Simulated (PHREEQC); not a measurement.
## Nickel, zinc or cadmium bath: an equilibrium model

A solution holds 0.0077 mol/kgw CdCl2 and 0.12 mol/kgw NiCl2, at 25 °C. Closed to the air; pH follows from the charge balance.

Equilibrium calculation in PHREEQC: ion-association model, wateq4f.dat.

Problem. Give the saturation index SI = log(IAP/K) of Ni(OH)2 (Ni(OH)2), CdOHCl (CdOHCl), before anything precipitates. Which could form?

Solution. Ni(OH)2 -1.07; CdOHCl -2.33. All of them are undersaturated. (pH 5.64.)

A positive SI says that a solid can form, not how fast.
